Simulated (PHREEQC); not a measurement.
H3BO3 is added in steps, without added water, to 1 kg of water holding 65 mmol/kgw NH4HF2, 19 mmol/kgw H2SiF6, 0.26 mmol/kgw HBF4 and 31 mmol/kgw H2SO4, at 51 °C. O2 is buffered at 0.21 atm. No CO2 enters from the air. Only these solids could form: Quartz.

Base run: PHREEQC, ion-association model, phreeqc.dat. Each further column changes one thing. The table gives HF (mol/kgw).

```
H3BO3 added (mol)     base  H2SiF6 left out  H2SO4 from 0.031 to 0.0031 mol/kgw  HBF4 from 0.00026 to 0.0013 mol/kgw  no solid may form
-----------------  -------  ---------------  ----------------------------------  -----------------------------------  -----------------
0                    0.123            0.108                              0.0978                                0.123              0.123
0.02312             0.0372           0.0352                              0.0333                               0.0373             0.0372
0.05781             0.0138          0.00695                             0.00811                               0.0139             0.0101
0.08094             0.0104          0.00596                             0.00626                               0.0105            0.00880
0.1156             0.00838          0.00523                             0.00514                              0.00846            0.00777
0.1388             0.00770          0.00492                             0.00478                              0.00778            0.00732
0.1734             0.00704          0.00459                             0.00443                              0.00711            0.00682
0.1966             0.00672          0.00442                             0.00426                              0.00679            0.00656
0.2313             0.00635          0.00421                             0.00406                              0.00641            0.00624
0.2544             0.00615          0.00409                             0.00396                              0.00621            0.00606
0.2891             0.00590          0.00395                             0.00382                              0.00596            0.00583
0.3122             0.00576          0.00386                             0.00375                              0.00582            0.00570
0.3469             0.00558          0.00375                             0.00365                              0.00563            0.00553
0.37               0.00547          0.00368                             0.00359                              0.00552            0.00543
```

Away from 25 °C the constants follow the database's enthalpies or fits; those with neither stay at their 25 °C values. SiF6-2 is the database's only silicon fluoride. Real BF4- forms and hydrolyses slowly; the run takes it at equilibrium. In at least one series the solution becomes supersaturated in solids that the run did not let form, among them Quartz.
